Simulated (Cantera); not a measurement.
Cantera with NASA thermochemical tables; ideal gases at 1 bar, condensed phases pure. Values are per mole of reaction as written; species without (g) are pure solids or liquids, kept so even where they would boil at 1 bar. TiO: taken at fixed stoichiometry.

Ti3O5 + 2 C → 3 TiO + 2 CO(g)

```json
[
 {"T (K)": "998", "ΔH° (kJ)": "590.6", "ΔS° (J/K)": "319.0", "ΔG° (kJ)": "272.2", "log10 K": "-14.25"},
 {"T (K)": "1098", "ΔH° (kJ)": "589.7", "ΔS° (J/K)": "318.2", "ΔG° (kJ)": "240.3", "log10 K": "-11.43"},
 {"T (K)": "1198", "ΔH° (kJ)": "588.9", "ΔS° (J/K)": "317.5", "ΔG° (kJ)": "208.5", "log10 K": "-9.09"},
 {"T (K)": "1298", "ΔH° (kJ)": "___", "ΔS° (J/K)": "___", "ΔG° (kJ)": "___", "log10 K": "___"},
 {"T (K)": "1398", "ΔH° (kJ)": "___", "ΔS° (J/K)": "___", "ΔG° (kJ)": "___", "log10 K": "___"},
 {"T (K)": "1498", "ΔH° (kJ)": "___", "ΔS° (J/K)": "___", "ΔG° (kJ)": "___", "log10 K": "___"},
 {"T (K)": "1598", "ΔH° (kJ)": "___", "ΔS° (J/K)": "___", "ΔG° (kJ)": "___", "log10 K": "___"}
]
```

Question: Complete the blanks.

Answer: 
- 1298, ΔH° (kJ): 600.6
- 1298, ΔS° (J/K): 326.8
- 1298, ΔG° (kJ): 176.5
- 1298, log10 K: -7.10
- 1398, ΔH° (kJ): 599.9
- 1398, ΔS° (J/K): 326.2
- 1398, ΔG° (kJ): 143.9
- 1398, log10 K: -5.38
- 1498, ΔH° (kJ): 599.2
- 1498, ΔS° (J/K): 325.7
- 1498, ΔG° (kJ): 111.3
- 1498, log10 K: -3.88
- 1598, ΔH° (kJ): 598.5
- 1598, ΔS° (J/K): 325.3
- 1598, ΔG° (kJ): 78.7
- 1598, log10 K: -2.57
